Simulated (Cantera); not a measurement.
**Stirred combustor or abatement burner**

A perfectly stirred reactor is fed with 2.85 % C2H4, 20.4 % O2, 76.8 % N2, at 6.00 bar; it is adiabatic with a 575 K inlet, and is followed from long to short residence time, starting on the burning branch (τ in s: 0.044, 0.022, 0.011, 0.0055, 0.0028, 0.0014, 0.00069, 0.00035, 0.00017, 8.7e-05, 4.3e-05, 2.2e-05, 1.1e-05).

Model: GRI-Mech 3.0 (53 species, 325 reactions), integrated in Cantera. GRI-Mech 3.0 was tuned for natural gas; its chemistry of ethylene as a main component is partial and can be far from experiment.

```tsv
τ (s)	T (K)	x C2H4	x O2	x CH2CO	x H2O2	x C2H
0.044	1647	8.64e-6	0.118	5.52e-6	1.11e-7	3.50e-10
0.022	1645	1.34e-5	0.118	8.85e-6	1.54e-7	5.48e-10
0.011	1642	2.07e-5	0.118	1.41e-5	2.11e-7	8.33e-10
0.0055	1637	3.16e-5	0.119	2.22e-5	2.89e-7	1.23e-9
0.0028	1630	4.77e-5	0.119	3.44e-5	3.93e-7	1.72e-9
0.0014	1618	7.37e-5	0.120	5.40e-5	5.41e-7	2.33e-9
0.00069	1599	0.000119	0.121	8.70e-5	7.73e-7	2.99e-9
0.00035	1565	0.000206	0.123	0.000145	1.20e-6	3.44e-9
0.00017	575	0.0285	0.204	<1e-12	<1e-12	<1e-12
8.7e-5	575	0.0285	0.204	<1e-12	<1e-12	<1e-12
4.3e-5	575	0.0285	0.204	<1e-12	<1e-12	<1e-12
2.2e-5	575	0.0285	0.204	<1e-12	<1e-12	<1e-12
1.1e-5	575	0.0285	0.204	<1e-12	<1e-12	<1e-12
```
x: mole fraction; the columns are a selection and need not sum to one.
